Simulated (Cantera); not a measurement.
Cantera run, input and output.

```python
import numpy as np
import cantera as ct

gas = ct.Solution("gri30.yaml")
gas.TPX = 300, 270000, {'C2H4': 1, 'O2': 2.5, 'N2': 9.4}
flame = ct.FreeFlame(gas, width=0.02)
flame.set_refine_criteria(ratio=3, slope=0.08, curve=0.16)
flame.transport_model = "mixture-averaged"
flame.solve(loglevel=0, auto=True)
z, T = flame.grid, flame.T
thick = (T[-1] - T[0]) / np.gradient(T, z).max()
show = ['C2H4', 'O2', 'H2', 'HO2', 'C2H6', 'CH2O']
print(f"laminar burning velocity  {flame.velocity[0] * 100:.3f} cm/s")
print(f"burnt temperature         {T[-1]:.1f} K")
print(f"thermal thickness         {thick * 1e3:.4f} mm")
print(f"grid points               {len(z)}")
z0 = z[flame.heat_release_rate.argmax()]
print(f"{'z/mm':>9s}{'T/K':>9s}{'u/(m/s)':>9s}" + "".join(f"{s:>11s}" for s in show))
rows = []
for k in (-3, -2, -1.5, -1, -0.5, -0.25, 0, 0.25, 0.5, 1, 2, 4, 8):
    zz = z0 + k * thick
    rows.append([k * thick, np.interp(zz, z, T), np.interp(zz, z, flame.velocity),
                 *(np.interp(zz, z, flame.X[gas.species_index(s)]) for s in show)])
    print(f"{rows[-1][0] * 1e3:9.3f}{rows[-1][1]:9.1f}{rows[-1][2]:9.3f}" + "".join(f"{x:11.3e}" for x in rows[-1][3:]))
```

Result:

```
laminar burning velocity  79.092 cm/s
burnt temperature         2381.3 K
thermal thickness         0.0949 mm
grid points               152
     z/mm      T/K  u/(m/s)       C2H4         O2         H2        HO2       C2H6       CH2O
   -0.285    300.0    0.791  7.750e-02  1.937e-01  2.831e-04  9.496e-09  2.807e-10  3.414e-09
   -0.190    300.3    0.792  7.743e-02  1.936e-01  1.143e-03  2.213e-07  1.178e-08  1.291e-07
   -0.142    302.1    0.799  7.730e-02  1.932e-01  2.713e-03  1.854e-06  1.467e-07  1.493e-06
   -0.095    321.6    0.854  7.671e-02  1.912e-01  6.693e-03  2.232e-05  2.927e-06  2.613e-05
   -0.047    664.5    1.799  6.535e-02  1.648e-01  1.611e-02  6.680e-04  1.724e-04  1.027e-03
   -0.024   1150.0    3.175  4.192e-02  1.224e-01  2.144e-02  9.620e-04  3.890e-04  2.115e-03
    0.000   1604.9    4.513  1.524e-02  7.559e-02  2.514e-02  4.256e-04  1.284e-04  1.091e-03
    0.024   1883.3    5.343  2.476e-03  4.241e-02  2.441e-02  8.457e-05  8.587e-06  3.201e-04
    0.047   2006.2    5.690  1.816e-04  2.447e-02  2.150e-02  2.122e-05  1.852e-07  8.257e-05
    0.095   2080.5    5.860  2.948e-07  1.213e-02  1.921e-02  7.567e-06  3.039e-11  1.409e-06
    0.190   2146.9    6.002  5.486e-12  7.445e-03  1.972e-02  4.555e-06  8.254e-17  2.064e-09
    0.380   2217.4    6.168  3.272e-18  5.079e-03  1.920e-02  2.874e-06  2.535e-23  1.343e-09
    0.759   2283.2    6.324  7.138e-22  3.105e-03  1.804e-02  1.611e-06  2.111e-26  1.212e-09
```

Computed with Cantera and GRI-Mech 3.0 (53 species, 325 reactions). GRI-Mech 3.0 was tuned for natural gas; its chemistry of ethylene as a main component is partial and can be far from experiment. Burning velocities carry a grid error of a few per cent, more on coarse grids.
